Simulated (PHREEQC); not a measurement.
PHREEQC input (ion-association model, wateq4f.dat):

```
SOLUTION 1
  temp 20
  units mol/kgw
  pH 7 charge
  F 0.037
  N(-3) 0.0035
  Si 0.005
  S(6) 0.00036
END
```

Output (species under 1e-12 mol/kgw left out):

```
Initial solution 1.

-----------------------------Solution composition------------------------------

	Elements           Molality       Moles

	F                 3.700e-02   3.700e-02
	N(-3)             3.500e-03   3.500e-03
	S(6)              3.600e-04   3.600e-04
	Si                5.000e-03   5.000e-03

----------------------------Description of solution----------------------------

                                       pH  =   2.153      Charge balance
                                       pe  =   4.000
                        Activity of water  =   1.000
                 Ionic strength (mol/kgw)  =   1.657e-02
                       Mass of water (kg)  =   1.000e+00
                 Total alkalinity (eq/kg)  =  -3.422e-02
                       Temperature (°C)  =  20.00
                  Electrical balance (eq)  =  -6.245e-17
 Percent error, 100*(Cat-|An|)/(Cat+|An|)  =  -0.00
                               Iterations  =  10
                                  Total H  = 1.110407e+02
                                  Total O  = 5.550769e+01

----------------------------Distribution of species----------------------------

                                               Log       Log       Log    mole V
   Species          Molality    Activity  Molality  Activity     Gamma  cm³/mol

   H+              7.835e-03   7.028e-03    -2.106    -2.153    -0.047      0.00
   OH-             1.100e-12   9.656e-13   -11.958   -12.015    -0.057     (0)
   H2O             5.551e+01   9.996e-01     1.744    -0.000     0.000     18.05
F             3.700e-02
   HF              6.066e-03   6.090e-03    -2.217    -2.215     0.002     (0)
   SiF6-2          4.992e-03   3.042e-03    -2.302    -2.517    -0.215     (0)
   F-              7.197e-04   6.316e-04    -3.143    -3.200    -0.057     (0)
   H2F2            1.150e-04   1.155e-04    -3.939    -3.937     0.002     (0)
   HF2-            1.613e-05   1.415e-05    -4.792    -4.849    -0.057     (0)
N(-3)         3.500e-03
   NH4+            3.493e-03   3.077e-03    -2.457    -2.512    -0.055     (0)
   NH4SO4-         6.772e-06   5.983e-06    -5.169    -5.223    -0.054     (0)
   NH3             1.741e-10   1.741e-10    -9.759    -9.759     0.000     (0)
S(6)          3.600e-04
   SO4-2           2.481e-04   1.510e-04    -3.605    -3.821    -0.216     (0)
   HSO4-           1.051e-04   9.270e-05    -3.978    -4.033    -0.055     (0)
   NH4SO4-         6.772e-06   5.983e-06    -5.169    -5.223    -0.054     (0)
Si            5.000e-03
   SiF6-2          4.992e-03   3.042e-03    -2.302    -2.517    -0.215     (0)
   H4SiO4          8.085e-06   8.116e-06    -5.092    -5.091     0.002     (0)

------------------------------Saturation indices-------------------------------

  Phase               SI** log IAP   log K(293 K,   1 atm)

  Chalcedony       -1.48     -5.09   -3.61  SiO2
  Cristobalite     -1.43     -5.09   -3.66  SiO2
  H2(g)           -12.31    -15.43   -3.13  H2
  H2O(g)           -1.64     -0.00    1.64  H2O
  NH3(g)          -11.63     -9.76    1.87  NH3
  O2(g)           -60.30    -63.15   -2.85  O2
  Quartz           -1.04     -5.09   -4.06  SiO2
  Silicagel        -2.02     -5.09   -3.07  SiO2
  SiO2(a)          -2.34     -5.09   -2.75  SiO2

**For a gas, SI = log10(fugacity). Fugacity = pressure * phi / 1 atm.
  For ideal gases, phi = 1.
```

This is a speciation only: nothing precipitates in the calculation. SiF6-2 is the database's only silicon fluoride. Rows of some solids may be left out of the saturation table. The pe isn't typed and stays at its default of 4, so the indices of metals, sulfur and redox gases mean little.
